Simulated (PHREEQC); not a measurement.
Model water analysis in mg/kgw, 25 °C, pH 8.08, pe 8.4: Na 4870; K 877; Ca 52.5; Mg 374; Cl 8760; S(6) as SO4 519; Alkalinity as HCO3 242; Ba 2.75; Cd 220.

Valence states are taken as typed.

The numbers come from PHREEQC with the ion-association model, wateq4f.dat.

Q: The ionic strength comes out as 0.280 mol/kgw. What activity coefficients do CdCl+, Ca+2, CdHCO3+, CaHCO3+, OH- get?

A: CdCl+ 0.73, Ca+2 0.29, CdHCO3+ 0.73, CaHCO3+ 0.74, OH- 0.68.

This is a speciation only: nothing precipitates in the calculation. The solution is supersaturated, for example in Otavite, Barite, so a real one may precipitate; this is no full list. Complexes and solids missing from the database can't appear.
